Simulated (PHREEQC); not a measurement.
PHREEQC input (ion-association model, phreeqc.dat):

```
SOLUTION 1
  temp 25
  units mmol/kgw
  pH 7 charge
  F 6.6
  N(5) 58
  Mn(2) 29
END
```

Output (species under 1e-08 mol/kgw left out):

```
Initial solution 1.

-----------------------------Solution composition------------------------------

	Elements           Molality       Moles

	F                 6.600e-03   6.600e-03
	Mn(2)             2.900e-02   2.900e-02
	N(5)              5.800e-02   5.800e-02

----------------------------Description of solution----------------------------

                                       pH  =   2.730      Charge balance
                                       pe  =   4.000
    Specific Conductance (µS/cm,  25°C)  = 6320
                        Density (g/cm³)  =   1.00110
                               Volume (L)  =   1.00422
                        Activity of water  =   0.998
                 Ionic strength (mol/kgw)  =   8.865e-02
                       Mass of water (kg)  =   1.000e+00
                 Total alkalinity (eq/kg)  =  -6.600e-03
                       Temperature (°C)  =  25.00
                  Electrical balance (eq)  =   1.541e-17
 Percent error, 100*(Cat-|An|)/(Cat+|An|)  =   0.00
                               Iterations  =   7
                                  Total H  = 1.110190e+02
                                  Total O  = 5.568022e+01

----------------------------Distribution of species----------------------------

                                               Log       Log       Log    mole V
   Species          Molality    Activity  Molality  Activity     Gamma  cm³/mol

   H+              2.245e-03   1.864e-03    -2.649    -2.730    -0.081      0.00
   H2O             5.551e+01   9.984e-01     1.744    -0.001     0.000     18.07
F             6.600e-03
   HF              4.321e-03   4.410e-03    -2.364    -2.356     0.009     12.50
   F-              2.047e-03   1.577e-03    -2.689    -2.802    -0.113     -1.06
   MnF+            1.643e-04   1.299e-04    -3.784    -3.886    -0.102     (0)
   HF2-            3.387e-05   2.669e-05    -4.470    -4.574    -0.103     22.31
Mn(2)         2.900e-02
   Mn+2            2.875e-02   1.191e-02    -1.541    -1.924    -0.383    -18.26
   MnF+            1.643e-04   1.299e-04    -3.784    -3.886    -0.102     (0)
   Mn(NO3)2        9.042e-05   9.228e-05    -4.044    -4.035     0.009     41.04
N(5)          5.800e-02
   NO3-            5.782e-02   4.412e-02    -1.238    -1.355    -0.117     29.75
   Mn(NO3)2        9.042e-05   9.228e-05    -4.044    -4.035     0.009     41.04

------------------------------Saturation indices-------------------------------

  Phase               SI** log IAP   log K(298 K,   1 atm)

  H2(g)           -13.51    -16.61   -3.10  H2
  H2O(g)           -1.50     -0.00    1.50  H2O
  Hausmannite     -36.97     24.06   61.03  Mn3O4
  Manganite       -15.08     10.26   25.34  MnOOH
  O2(g)           -56.27    -59.16   -2.89  O2
  Pyrochroite     -11.67      3.53   15.20  Mn(OH)2
  Pyrolusite      -24.39     16.99   41.38  MnO2:H2O

**For a gas, SI = log10(fugacity). Fugacity = pressure * phi / 1 atm.
  For ideal gases, phi = 1.
```

Precipitation was switched off in this run. Complexes and solids missing from the database can't appear. Rows of some solids may be left out of the saturation table. The pe isn't typed and stays at its default of 4, so the indices of metals, sulfur and redox gases mean little.
